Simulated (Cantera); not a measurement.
# Dilute partial oxidation

A perfectly stirred reactor is fed with 0.275 % C2H4, 1.38 % O2, 98.3 % N2, equivalence ratio 0.60, at 5.20 bar; it is held at 1100 K, and followed from long to short residence time.

Cantera simulation using GRI-Mech 3.0 (53 species, 325 reactions); the numbers are that mechanism's predictions, not measurements. GRI-Mech 3.0 was tuned for natural gas; its chemistry of ethylene as a main component is partial and can be far from experiment.

| τ (s) | x C2H4 | x O2 | x HO2 | x O | x NO | x HCN |
|---|---|---|---|---|---|---|
| 1.7 | 2.40e-5 | 0.00585 | 2.65e-6 | 1.04e-7 | 5.38e-9 | 7.06e-11 |
| 0.81 | 3.64e-5 | 0.00602 | 3.66e-6 | 1.45e-7 | 3.51e-9 | 6.22e-11 |
| 0.38 | 5.66e-5 | 0.00627 | 4.99e-6 | 1.96e-7 | 2.10e-9 | 5.43e-11 |
| 0.18 | 8.90e-5 | 0.00661 | 6.67e-6 | 2.56e-7 | 1.22e-9 | 5.36e-11 |
| 0.085 | 0.000142 | 0.00706 | 8.80e-6 | 3.19e-7 | 7.20e-10 | 6.26e-11 |
| 0.040 | 0.000231 | 0.00766 | 1.15e-5 | 3.82e-7 | 4.47e-10 | 7.78e-11 |
| 0.019 | 0.000374 | 0.00838 | 1.49e-5 | 4.38e-7 | 2.98e-10 | 8.98e-11 |
| 0.0090 | 0.000595 | 0.00924 | 1.92e-5 | 4.90e-7 | 2.05e-10 | 8.97e-11 |
| 0.0043 | 0.000904 | 0.0102 | 2.43e-5 | 5.42e-7 | 1.39e-10 | 7.61e-11 |
| 0.0020 | 0.00131 | 0.0112 | 3.03e-5 | 5.98e-7 | 8.83e-11 | 5.37e-11 |
| 0.00095 | 0.00174 | 0.0121 | 3.55e-5 | 6.47e-7 | 5.16e-11 | 3.21e-11 |
x: mole fraction; the columns are a selection and need not sum to one.
